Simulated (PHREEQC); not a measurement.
0.2 mol of Quartz (SiO2) is brought to equilibrium with 1 kg of water holding 0.032 mol/kgw Na2SO4, at 25 °C under several pressures of CO2. O2 is buffered at 0.21 atm. The run lets Quartz precipitate or redissolve, and no other solid.

Computed with PHREEQC (ion-association model, phreeqc.dat).

| log pCO2 (atm) | pH | dissolved Si (mol/kgw) | CO2 (mol/kgw) |
|---|---|---|---|
| -5 | 6.53 | 0.000102 | 3.33e-7 |
| -4.5 | 6.30 | 0.000102 | 1.05e-6 |
| -4 | 6.06 | 0.000102 | 3.33e-6 |
| -3.5 | 5.81 | 0.000102 | 1.05e-5 |
| -3 | 5.56 | 0.000102 | 3.33e-5 |
| -2.5 | 5.31 | 0.000102 | 0.000105 |
| -2 | 5.06 | 0.000102 | 0.000333 |
| -1.5 | 4.81 | 0.000102 | 0.00105 |
| -1 | 4.56 | 0.000102 | 0.00333 |
| -0.5 | 4.31 | 0.000102 | 0.0105 |
| 0 | 4.06 | 0.000102 | 0.0332 |
